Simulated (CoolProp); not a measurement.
A single-stage vapour-compression cycle with the fluid: evaporating at 212.15 K (dew point), condensing at 236.15 K (bubble point), superheat 5 K, subcooling 5 K, compressor efficiency 0.6, no pressure losses. The same conditions are run with several fluids, on thermodynamics alone (safety and materials aside).

The numbers come from the reference Helmholtz-energy equation of state of each fluid (R1123: Akasaka 2020; carbonyl sulfide: Lemmon 2006; R404A: Lemmon 2003; chlorine: Thol 2021; R407C: Lemmon 2003; propane: Lemmon 2009) in CoolProp. Blends and air are pseudo-pure fits.

| fluid | cooling COP | pressure ratio | discharge temperature (K) | refrigerating effect (kJ/kg) | volumetric capacity (kJ/m³) |
|---|---|---|---|---|---|
| R1123 | (withheld) | 2.98 | 275.3 | 204 | 985 |
| carbonyl sulfide | 4.84 | 3.01 | 311.0 | 297 | 599 |
| R404A | 4.78 | (withheld) | 271.0 | (withheld) | 472 |
| chlorine | 4.72 | 3.42 | 345.5 | (withheld) | 294 |
| R407C | 3.68 | 5.31 | 303.1 | 236 | 297 |
| propane | (withheld) | 3.12 | 275.3 | 409 | 412 |

**Question.** What belongs in the gaps?

**Answer.** 
- R1123, cooling COP: 4.92
- R404A, pressure ratio: 3.45
- R404A, refrigerating effect (kJ/kg): 190
- chlorine, refrigerating effect (kJ/kg): 286
- propane, cooling COP: 4.99
